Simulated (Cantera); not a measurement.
Predominance diagram of Li at 1377 °C against the partial pressures of O2 and Cl2 (log10, bar). Standard-state values (1 bar) from the NASA 1993 polynomials, evaluated with Cantera. Candidates: Li(l), LiCl(l), Li2O(s). Only these pure phases compete in this equilibrium. Not in the tables: the peroxide.

Q: Which phase is stable at these pairs, and which metal-bearing vapour leads over it? (-9.8, -17.5); (-7.4, 0); (-2.5, 0); (-1.2, -10.9); (-6.2, -6.5); (0, -17.5); (-9.8, -8.7)

A: 
```tsv
log p(O2)	log p(Cl2)	phase	chief vapour	log p (bar)
-9.8	-17.5	Li2O(s)	LiCl	-3.1
-7.4	0	LiCl(l)	LiCl	-0.2
-2.5	0	LiCl(l)	LiCl	-0.2
-1.2	-10.9	Li2O(s)	LiCl	-1.9
-6.2	-6.5	LiCl(l)	LiCl	-0.2
0	-17.5	Li2O(s)	Li2O	-4.4
-9.8	-8.7	LiCl(l)	LiCl	-0.2
```
